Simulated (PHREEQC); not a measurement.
Part of a PHREEQC output (ion-association model, wateq4f.dat) (species under 1e-09 mol/kgw left out):

```
Initial solution 1.

-----------------------------Solution composition------------------------------

	Elements           Molality       Moles

	Ca                1.100e-03   1.100e-03
	Cd                4.200e-03   4.200e-03
	Cl                1.060e-02   1.060e-02
	Na                7.100e-03   7.100e-03
	P                 7.100e-03   7.100e-03

----------------------------Description of solution----------------------------

                                       pH  =   4.708      Charge balance
                                       pe  =   4.000
                        Activity of water  =   1.000
                 Ionic strength (mol/kgw)  =   1.994e-02
                       Mass of water (kg)  =   1.000e+00
                 Total alkalinity (eq/kg)  =  -2.162e-12
                       Temperature (°C)  =  25.00
                  Electrical balance (eq)  =   3.590e-12
 Percent error, 100*(Cat-|An|)/(Cat+|An|)  =   0.00
                               Iterations  =  10
                                  Total H  = 1.110266e+02
                                  Total O  = 5.553462e+01

----------------------------Distribution of species----------------------------

                                               Log       Log       Log    mole V
   Species          Molality    Activity  Molality  Activity     Gamma  cm³/mol

   H+              2.201e-05   1.958e-05    -4.657    -4.708    -0.051      0.00
   H2O             5.551e+01   9.995e-01     1.744    -0.000     0.000     18.07
Ca            1.100e-03
   Ca+2            9.904e-04   5.825e-04    -3.004    -3.235    -0.231     (0)
   CaH2PO4+        1.034e-04   9.058e-05    -3.985    -4.043    -0.058     (0)
   CaHPO4          6.127e-06   6.155e-06    -5.213    -5.211     0.002     (0)
Cd            4.200e-03
   Cd+2            2.774e-03   1.595e-03    -2.557    -2.797    -0.240     (0)
   CdCl+           1.386e-03   1.207e-03    -2.858    -2.918    -0.060     (0)
   CdCl2           3.970e-05   3.988e-05    -4.401    -4.399     0.002     (0)
   CdCl3-          2.290e-07   1.994e-07    -6.640    -6.700    -0.060     (0)
   CdOHCl          2.534e-08   2.546e-08    -7.596    -7.594     0.002     (0)
   CdOH+           7.778e-09   6.774e-09    -8.109    -8.169    -0.060     (0)
Cl            1.060e-02
   Cl-             9.134e-03   7.925e-03    -2.039    -2.101    -0.062     (0)
   CdCl+           1.386e-03   1.207e-03    -2.858    -2.918    -0.060     (0)
   CdCl2           3.970e-05   3.988e-05    -4.401    -4.399     0.002     (0)
   CdCl3-          2.290e-07   1.994e-07    -6.640    -6.700    -0.060     (0)
   CdOHCl          2.534e-08   2.546e-08    -7.596    -7.594     0.002     (0)
Na            7.100e-03
   Na+             7.100e-03   6.194e-03    -2.149    -2.208    -0.059     (0)
   NaHPO4-         2.658e-07   2.328e-07    -6.575    -6.633    -0.058     (0)
P             7.100e-03
   H2PO4-          6.940e-03   6.078e-03    -2.159    -2.216    -0.058     (0)
   CaH2PO4+        1.034e-04   9.058e-05    -3.985    -4.043    -0.058     (0)
   HPO4-2          3.302e-05   1.927e-05    -4.481    -4.715    -0.234     (0)
   H3PO4           1.744e-05   1.752e-05    -4.758    -4.756     0.002     (0)
   CaHPO4          6.127e-06   6.155e-06    -5.213    -5.211     0.002     (0)
   NaHPO4-         2.658e-07   2.328e-07    -6.575    -6.633    -0.058     (0)

------------------------------Saturation indices-------------------------------

  Phase               SI** log IAP   log K(298 K,   1 atm)

  Cd(gamma)       -24.39    -10.80   13.59  Cd
  Cd(OH)2          -7.03      6.62   13.65  Cd(OH)2
  Cd(OH)2(a)       -7.11      6.62   13.73  Cd(OH)2
  CdCl2            -6.32     -7.00   -0.68  CdCl2
  CdCl2:2.5H2O     -5.06     -7.00   -1.94  CdCl2:2.5H2O
  CdCl2:H2O        -5.29     -7.00   -1.71  CdCl2:H2O
  CdMetal         -24.29    -10.80   13.49  Cd
  CdOHCl           -3.71     -0.19    3.52  CdOHCl
  H2(g)           -17.42    -20.57   -3.15  H2
  H2O(g)           -1.51     -0.00    1.51  H2O
  Halite           -5.89     -4.31    1.58  NaCl
  Hydroxyapatite   -8.07    -11.49   -3.42  Ca5(PO4)3OH
  Monteponite      -7.15      6.62   13.77  CdO
  O2(g)           -48.36    -51.25   -2.89  O2
  Portlandite     -16.62      6.18   22.80  Ca(OH)2

**For a gas, SI = log10(fugacity). Fugacity = pressure * phi / 1 atm.
  For ideal gases, phi = 1.
```

**Question.** What share of the P does its main species hold, and what mean charge does dissolved P carry?

**Answer.** H2PO4- holds 98 % of the P; over all its species the charge per P is -0.97.

No solid was allowed to form. H3PO4, which wateq4f.dat lacks, is added to it with the constant of phreeqc.dat. The database has no phosphate complexes of Cd. Rows of some solids may be left out of the saturation table. The pe isn't typed and stays at its default of 4, so the indices of metals, sulfur and redox gases mean little.
